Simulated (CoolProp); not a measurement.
A single-stage vapour-compression cycle with diethyl ether: evaporating at 310.15 K (dew point), condensing at 348.15 K (bubble point), superheat 0 K, subcooling 5 K, compressor efficiency 0.6, no pressure losses. Each further row changes one setting.

Computed with CoolProp (reference Helmholtz-energy equation of state, Thol 2014).

| case | cooling COP | pressure ratio | discharge temperature (K) | refrigerating effect (kJ/kg) | volumetric capacity (kJ/m³) |
|---|---|---|---|---|---|
| as stated | 4.28 | 3.18 | 351.9 | 275 | 922 |
| evaporating temperature 315.15 K | 5.13 | 2.68 | 351.1 | 283 | 1110 |
| condensing temperature 343.15 K | 5.07 | 2.78 | 346.9 | 288 | 964 |
| subcooling 10 K | 4.48 | 3.18 | 351.9 | 288 | 964 |
| superheat 10 K | 4.35 | 3.18 | 362.4 | 293 | 944 |
| compressor efficiency 0.5 | 3.57 | 3.18 | 358.4 | 275 | 922 |
